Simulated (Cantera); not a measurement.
What does this Cantera script print?

```python
import numpy as np
import cantera as ct

gas_names = """
    N2O N2 N TiO NO2 O
""".split()
cond_names = """
    Ti(a) Ti(b) Ti(L) Ti4O7(s) Ti4O7(L) Ti2O3(a) Ti2O3(b) Ti2O3(L) TiO(a) TiO(b) TiO(L) TiO2(ru) TiO2(L)
""".split()


# ... load() reads the species with a 1 bar reference pressure and builds the phases ...
species = {s.name: s for s in load("nasa_gas.yaml", gas_names) + load("nasa_condensed.yaml", cond_names)}
# Each term lists the table entries of one substance; the one whose range holds T is used.
reactions = {
    '7 N2O(g) + 4 Ti = 7 N2(g) + Ti4O7':
        [(-7, ['N2O']), (-4, ['Ti(a)', 'Ti(b)', 'Ti(L)']), (7, ['N2']), (1, ['Ti4O7(s)', 'Ti4O7(L)'])],
    'Ti2O3 + 2 N(g) = N2O(g) + 2 TiO':
        [(-1, ['Ti2O3(a)', 'Ti2O3(b)', 'Ti2O3(L)']), (-2, ['N']), (1, ['N2O']), (2, ['TiO(a)', 'TiO(b)', 'TiO(L)'])],
    '3 Ti2O3 + N2O(g) = 6 TiO(g) + 2 NO2(g)':
        [(-3, ['Ti2O3(a)', 'Ti2O3(b)', 'Ti2O3(L)']), (-1, ['N2O']), (6, ['TiO']), (2, ['NO2'])],
    '2 TiO2 = Ti2O3 + O(g)':
        [(-2, ['TiO2(ru)', 'TiO2(L)']), (1, ['Ti2O3(a)', 'Ti2O3(b)', 'Ti2O3(L)']), (1, ['O'])],
}


def pick(names, T):
    return next(species[n] for n in names if species[n].thermo.min_temp <= T <= species[n].thermo.max_temp)


results = []
for label, terms in reactions.items():
    print(label)
    print("     T/K   dH/kJ  dS/(J/K)   dG/kJ   log10 K")
    for T in [300, 1275, 1375, 1475, 1575, 1675, 1775, 1875]:
        used = [(nu, pick(names, T)) for nu, names in terms]
        dH = sum(nu * s.thermo.h(T) for nu, s in used) / 1e6
        dS = sum(nu * s.thermo.s(T) for nu, s in used) / 1e3
        dG = dH - T * dS / 1e3
        logK = -dG * 1e6 / (ct.gas_constant * T * np.log(10))
        results.append((label, T, dH, dS, dG, logK, [s.name for _, s in used]))
        print(f"{T:8g} {dH:8.1f} {dS:8.1f} {dG:8.1f} {logK:8.2f}")
```

Output:

```
7 N2O(g) + 4 Ti = 7 N2(g) + Ti4O7
     T/K   dH/kJ  dS/(J/K)   dG/kJ   log10 K
     300  -3975.7   -122.7  -3938.9   685.81
    1275  -3972.2    -99.9  -3844.8   157.51
    1375  -3970.5    -98.6  -3834.9   145.68
    1475  -3969.4    -97.8  -3825.0   135.45
    1575  -3968.8    -97.5  -3815.3   126.53
    1675  -3968.9    -97.5  -3805.5   118.67
    1775  -3969.6    -97.9  -3795.8   111.70
    1875  -3970.9    -98.6  -3785.9   105.47
Ti2O3 + 2 N(g) = N2O(g) + 2 TiO
     T/K   dH/kJ  dS/(J/K)   dG/kJ   log10 K
     300   -428.3    -94.7   -399.9    69.63
    1275   -440.6   -122.8   -284.1    11.64
    1375   -440.9   -123.0   -271.8    10.33
    1475   -440.9   -123.0   -259.5     9.19
    1575   -440.4   -122.7   -247.2     8.20
    1675   -439.7   -122.2   -235.0     7.33
    1775   -438.6   -121.6   -222.8     6.56
    1875   -437.1   -120.8   -210.7     5.87
3 Ti2O3 + N2O(g) = 6 TiO(g) + 2 NO2(g)
     T/K   dH/kJ  dS/(J/K)   dG/kJ   log10 K
     300   4875.5   1428.2   4447.1  -774.29
    1275   4728.1   1221.6   3170.5  -129.89
    1375   4711.4   1209.0   3049.0  -115.83
    1475   4694.6   1197.2   2928.7  -103.71
    1575   4677.6   1186.1   2809.6   -93.18
    1675   4660.6   1175.6   2691.5   -83.93
    1775   4643.5   1165.7   2574.4   -75.76
    1875   4626.3   1156.3   2458.3   -68.48
2 TiO2 = Ti2O3 + O(g)
     T/K   dH/kJ  dS/(J/K)   dG/kJ   log10 K
     300    617.9    138.0    576.5  -100.37
    1275    635.5    163.8    426.7   -17.48
    1375    637.2    165.0    410.2   -15.58
    1475    638.9    166.2    393.7   -13.94
    1575    640.6    167.3    377.0   -12.50
    1675    642.2    168.4    360.2   -11.23
    1775    643.9    169.4    343.3   -10.10
    1875    645.6    170.3    326.3    -9.09
```

Cantera with NASA thermochemical tables; ideal gases at 1 bar, condensed phases pure. TiO: taken at fixed stoichiometry. Condensed species are held in their standard states even where they would react or evaporate.
